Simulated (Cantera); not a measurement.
Input: 1 mol Si, 1.3 mol HBr, equilibrated at 752 °C and 0.100 bar.

These are equilibrium values from Cantera (NASA tables, ideal gas, pure condensed phases), not measurements of a reactor. Candidate condensed phases: Br2, Si; 19 gas species. The tables' values for SiBr3 are old estimates; treat these amounts as uncertain. Kinetics and transport are ignored.

Base state: H2 0.624, SiBr4 0.299, HBr 0.0507, SiHBr3 0.0184, SiBr2 0.00473, SiBr3 0.00263, SiH2Br2 0.000537 (mole fractions); condensed: Si(s).

**Question.** What changes in the equilibrium state with this change: temperature from 752 °C to 1352 °C?

**Answer.** 
```tsv
species	before	after
H2	0.624	0.390
SiBr2	0.00473	0.360
HBr	0.0507	0.227
SiBr4	0.299	0.00489
SiHBr3	0.0184	0.000832
SiBr3	0.00263	0.0117
SiBr	<1e-9	0.000187
H	1.09e-8	0.000139
Br	1.22e-6	0.00526
SiH2Br2	0.000537	6.82e-5
Si(s), mol	0.680	0.514
```
The tables' values for SiBr3, SiBr are old estimates; treat these amounts as uncertain.
